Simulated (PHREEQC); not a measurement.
Model water analysis in mg/L, 55 °C, pH 6.38, pe 0.6: Na 2440; K 155; Ca 1.95; Mg 278; Cl 2960; S(6) as SO4 2350; Alkalinity as HCO3 0.358; Sr 2.03; Si as SiO2 90.1; Mn(2) 2.47.

Cl is adjusted to close the charge balance.
Valence states are taken as typed.

Model: ion-association model, phreeqc.dat, run in PHREEQC.

Each row changes one thing in this solution. Precipitation was switched off in this run.

| case | ionic strength (mol/kgw) | SO4-2 (mol/kgw) | Mg+2 (mol/kgw) | Ca+2 (mol/kgw) | Mn+2 (mol/kgw) | Sr+2 (mol/kgw) | SI of SiO2(a) (SiO2) | SI of Celestite (SrSO4) |
|---|---|---|---|---|---|---|---|---|
| as made | 0.143 | 0.0162 | 0.00637 | 3.62e-5 | 2.80e-5 | 1.62e-5 | -0.32 | -0.73 |
| pH from 6.38 to 5.5 at the same alkalinity | 0.143 | 0.0162 | 0.00637 | 3.62e-5 | 2.80e-5 | 1.62e-5 | -0.32 | -0.73 |
| temperature from 55 to 25 °C at the same typed pH | 0.149 | 0.0177 | 0.00779 | 3.65e-5 | 3.07e-5 | 1.69e-5 | -0.09 | -0.81 |

Some of these states are supersaturated (in Quartz (slow to form), Chalcedony (slow to form), for instance). Away from 25 °C the constants follow the database's enthalpies or fits; those with neither stay at their 25 °C values.
